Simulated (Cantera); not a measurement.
Cantera run:

```python
import numpy as np
import cantera as ct

gas_names = """
    C CF CF2 CF3 CF4 C2 C2F2 C2F4 C3 C4 C5 F F2
""".split()
cond_names = """
    C(gr)
""".split()


# ... load() reads the species with a 1 bar reference pressure and builds the phases ...
atoms = {
    'C2F6': {'C': 2, 'F': 6},
}
top_T = {'C(gr)': 4500}  # K; cautious upper limits of use, not melting points


# ... equilibrate(T, P, feed) seeds the gas with the atoms and calls Mixture.equilibrate('TP', solver="vcs", rtol=1e-11, max_steps=5000) ...
results = []
feed = {'C2F6': 1}  # mol
T = 2748  # K
P = 12000  # Pa
mix = equilibrate(T, P, feed)
results.append((T, P, feed, dict(zip(mix.species_names, mix.species_moles))))
x = sorted(zip(gas.X, gas.species_names), reverse=True)
print(f"T = {T:g} K  P = {P:g} Pa  gas = {mix.phase_moles(0):.4g} mol")
print("   x: " + "  ".join(f"{s} {v:.3e}" for v, s in x if v > 0.0001))
print("   condensed (mol): " + ("  ".join(f"{mix.phase(i).name} {mix.phase_moles(i):.4g}"
      for i in range(1, mix.n_phases) if mix.phase_moles(i) > 1e-12) or "none"))
```

Result:

```
T = 2748 K  P = 12000 Pa  gas = 3.759 mol
   x: F 4.682e-01  CF2 4.580e-01  CF4 3.618e-02  CF 2.273e-02  CF3 1.471e-02
   condensed (mol): none
```

Cantera equilibrium calculation (NASA polynomials, part measured and part estimated; ideal gas, pure solids and liquids). The feed counts by its element totals alone. The tables' values for C2F4 are old estimates; treat these amounts as uncertain. Gases not in the tables: C2F6 and larger saturated fluorocarbons.
